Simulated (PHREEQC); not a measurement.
Predominance of Cd at 25 °C: total Cd 0.0005 mol/kgw, in an inert sodium salt; pH is set by adding NaOH or an inert acid, and the ionic strength runs from 0.10 to 0.53 mol/kgw over the map. No CO2 enters from the air. The second axis is log10 of total C(4) in mol/kgw; Cd is present as Cd, under 0.21 atm of O2. The run lets Cd(OH)2, Otavite precipitate or redissolve, and no other solid.  Each point names the form that holds most of the Cd.

Equilibrium calculation in PHREEQC: ion-association model, wateq4f.dat.

**Question.** Which form predominates at each of these points? (1) pH 3.5, log total C(4) -5; (2) pH 4, log total C(4) -6.5; (3) pH 7.5, log total C(4) -1; (4) pH 5.5, log total C(4) -1.

**Answer.** (1) Cd+2; (2) Cd+2; (3) Otavite (solid); (4) Otavite (solid).

Phases and species missing from the database can't appear, and slow reactions may keep a real system off this map.
